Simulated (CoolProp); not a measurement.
A simple Rankine cycle with isopentane: condensing at 320.15 K, boiler at 0.762 MPa, turbine inlet 377.7 K, turbine efficiency 0.85, pump efficiency 0.7, no recuperator. Each further row changes one setting.

Values from CoolProp's reference Helmholtz-energy equation of state, Lemmon 2006. It is a short technical equation, of lower accuracy than the large ones.

```json
[
 {"case": "as stated", "thermal efficiency (%)": "10.2", "net work (kJ/kg)": "42.7", "heat in (kJ/kg)": "418", "turbine exit temperature (K)": "345.3", "volume ratio over the turbine": "4.26"},
 {"case": "turbine inlet 397.7 K", "thermal efficiency (%)": "10.0", "net work (kJ/kg)": "…", "heat in (kJ/kg)": "463", "turbine exit temperature (K)": "366.5", "volume ratio over the turbine": "4.17"},
 {"case": "condensing temperature 312.15 K", "thermal efficiency (%)": "11.6", "net work (kJ/kg)": "50.5", "heat in (kJ/kg)": "437", "turbine exit temperature (K)": "340.4", "volume ratio over the turbine": "5.44"},
 {"case": "boiler pressure 0.533 MPa", "thermal efficiency (%)": "…", "net work (kJ/kg)": "33.5", "heat in (kJ/kg)": "…", "turbine exit temperature (K)": "355.0", "volume ratio over the turbine": "2.87"},
 {"case": "turbine efficiency 0.75", "thermal efficiency (%)": "9.0", "net work (kJ/kg)": "37.5", "heat in (kJ/kg)": "418", "turbine exit temperature (K)": "348.0", "volume ratio over the turbine": "4.30"}
]
```

### Question
Fill in the missing entries.

### Answer

- turbine inlet 397.7 K, net work (kJ/kg): 46.3
- boiler pressure 0.533 MPa, thermal efficiency (%): 7.8
- boiler pressure 0.533 MPa, heat in (kJ/kg): 427
